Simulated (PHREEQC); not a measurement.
PHREEQC input (ion-association model, wateq4f.dat):

```
SOLUTION_SPECIES
  PO4-3 + 3H+ = H3PO4  # constants of phreeqc.dat
    -log_k 21.721
    -delta_h -10.1 kJ
SOLUTION 1
  temp 59
  units mol/kgw
  pH 7 charge
  P 0.11
  Cl 0.0034
  Na 0.0034
END
```

Output (species under 1e-12 mol/kgw left out):

```
Initial solution 1.

-----------------------------Solution composition------------------------------

	Elements           Molality       Moles

	Cl                3.400e-03   3.400e-03
	Na                3.400e-03   3.400e-03
	P                 1.100e-01   1.100e-01

----------------------------Description of solution----------------------------

                                       pH  =   1.689      Charge balance
                                       pe  =   4.000
                        Activity of water  =   0.998
                 Ionic strength (mol/kgw)  =   2.691e-02
                       Mass of water (kg)  =   1.000e+00
                 Total alkalinity (eq/kg)  =  -1.100e-01
                       Temperature (°C)  =  59.00
                  Electrical balance (eq)  =  -1.403e-16
 Percent error, 100*(Cat-|An|)/(Cat+|An|)  =  -0.00
                               Iterations  =  12
                                  Total H  = 1.113424e+02
                                  Total O  = 5.594622e+01

----------------------------Distribution of species----------------------------

                                               Log       Log       Log    mole V
   Species          Molality    Activity  Molality  Activity     Gamma  cm³/mol

   H+              2.351e-02   2.048e-02    -1.629    -1.689    -0.060      0.00
   OH-             5.093e-12   4.286e-12   -11.293   -11.368    -0.075     (0)
   H2O             5.551e+01   9.976e-01     1.744    -0.001     0.000     18.31
Cl            3.400e-03
   Cl-             3.400e-03   2.864e-03    -2.469    -2.543    -0.075     (0)
Na            3.400e-03
   Na+             3.400e-03   2.885e-03    -2.469    -2.540    -0.071     (0)
   NaHPO4-         4.757e-10   4.059e-10    -9.323    -9.392    -0.069     (0)
P             1.100e-01
   H3PO4           8.649e-02   8.703e-02    -1.063    -1.060     0.003     (0)
   H2PO4-          2.351e-02   2.006e-02    -1.629    -1.698    -0.069     (0)
   HPO4-2          1.376e-07   7.214e-08    -6.861    -7.142    -0.281     (0)
   NaHPO4-         4.757e-10   4.059e-10    -9.323    -9.392    -0.069     (0)

------------------------------Saturation indices-------------------------------

  Phase               SI** log IAP   log K(332 K,   1 atm)

  H2(g)           -11.38    -14.66   -3.28  H2
  H2O(g)           -0.72     -0.00    0.72  H2O
  Halite           -6.73     -5.08    1.65  NaCl
  O2(g)           -50.15    -53.21   -3.06  O2

**For a gas, SI = log10(fugacity). Fugacity = pressure * phi / 1 atm.
  For ideal gases, phi = 1.
```

This is a speciation only: nothing precipitates in the calculation. H3PO4, which wateq4f.dat lacks, is added to it with the constant of phreeqc.dat. Away from 25 °C the constants follow the database's enthalpies or fits; those with neither stay at their 25 °C values. Rows of some solids may be left out of the saturation table. The pe isn't typed and stays at its default of 4, so the indices of metals, sulfur and redox gases mean little. Solids whose constants lack an enthalpy keep their 25 °C log K in the table.
